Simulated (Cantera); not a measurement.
## CF4 + F2 + H2 (fluorocarbon and chlorocarbon gases)

Feed: 1 mol CF4, 1.4 mol F2, 0.42 mol H2, at 2150 °C and 10.0 mbar.

These are equilibrium values from Cantera (NASA tables, ideal gas, pure condensed phases), not measurements of a reactor. Candidate condensed phases: C, C6H6, C7H8, C8H18; 95 gas species. Gases not in the tables: C2F6 and larger saturated fluorocarbons. Equilibrium is a limit: real reactors are often held back by kinetics, nucleation or transport.

```json
{
  "x(F)": "0.662",
  "x(HF)": "0.154",
  "x(CF2)": "0.144",
  "x(CF4)": "0.0321",
  "x(CF3)": "0.00467",
  "x(CF)": "0.00281",
  "x(H)": "1.25e-5",
  "x(F2)": "3.45e-6",
  "x(C2F2)": "1.78e-6",
  "gas_amount": "5.440 mol",
  "log10 activity of C(graphite) (absent)": "-0.78"
}
```
